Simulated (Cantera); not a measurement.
A closed system holds: 1 mol CuO, 12 mol CO, 0.14 mol N2, 0.45 mol CH4, equilibrated at 140000 Pa.

Method: chemical equilibrium by Gibbs-energy minimisation in Cantera with the NASA 1993 tables (ideal gas, pure condensed phases). Candidate condensed phases: C, C6H6, C7H8, C8H18, Cu, CuO, Cu(OH)2, Cu2O, H2O; 139 gas species. Equilibrium is a limit: real reactors are often held back by kinetics, nucleation or transport. All values below are at 1700 K.

Base state: CO 0.890, H2 0.0591, CO2 0.0332, N2 0.0104, H2O 0.00755, Cu 0.000113, H 3.03e-5 (mole fractions); condensed: Cu(l).

### Question
What changes in the equilibrium state with this change: CH4 from 0.45 to 1.8 mol?

### Answer
| species | before | after |
|---|---|---|
| CO | 0.890 | 0.776 |
| H2 | 0.0591 | 0.215 |
| N2 | 0.0104 | 0.00828 |
| CO2 | 0.0332 | 0.000119 |
| Cu | 0.000113 | 0.000113 |
| C2H2 (acetylene) | <1e-9 | 1.58e-5 |
| CH4 | 2.53e-8 | 7.07e-5 |
| HCN | 4.27e-7 | 0.000154 |
| Cu(l), mol | 0.998 | 0.998 |
| C(graphite), mol | 0 | 0.799 |
